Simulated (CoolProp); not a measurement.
The fluid at 293.15 K and 0.13 MPa (gas) is heated at constant pressure to 342.7 K. The same conditions are run with several fluids, on thermodynamics alone (safety and materials aside).

The numbers come from the reference Helmholtz-energy equation of state of each fluid (dimethyl ether: Wu 2011; R1123: Akasaka 2020; vinyl chloride: Thol 2022; dry air: Lemmon 2000) in CoolProp. Blends and air are pseudo-pure fits.

### Question
Rank dimethyl ether, R1123, vinyl chloride, dry air by heat (kJ/kg), highest first.

### Answer
dimethyl ether (75.4), dry air (49.9), vinyl chloride (45.3), R1123 (43.8)

```csv
fluid,final density (kg/m³)
dimethyl ether,2.13
R1123,3.78
vinyl chloride,2.90
dry air,1.32
```
